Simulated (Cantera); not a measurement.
Input: 1 mol Fe₂O₃, 0.73 mol O₂, 0.5 mol H₂O.

Method: chemical equilibrium by Gibbs-energy minimisation in Cantera with the NASA 1993 tables (ideal gas, pure condensed phases). Candidate condensed phases: Fe, FeO, Fe(OH)₂, Fe(OH)₃, Fe₂O₃, Fe₃O₄, H₂O; 12 gas species. Equilibrium is a limit: real reactors are often held back by kinetics, nucleation or transport.

### Question
What condenses at these points (T in K, P in Pa): (1448, 1000); (1148, 5400); (923, 860000); (1673, 5400); (1523, 370000)?

### Answer
```
T (K)  P in Pa  condensed phases  Fe condensed (%)
-----  -------  ----------------  ----------------
1448      1000             Fe₂O₃             100.0
1148      5400             Fe₂O₃             100.0
923     860000             Fe₂O₃             100.0
1673      5400             Fe₃O₄             100.0
1523    370000             Fe₂O₃             100.0
```
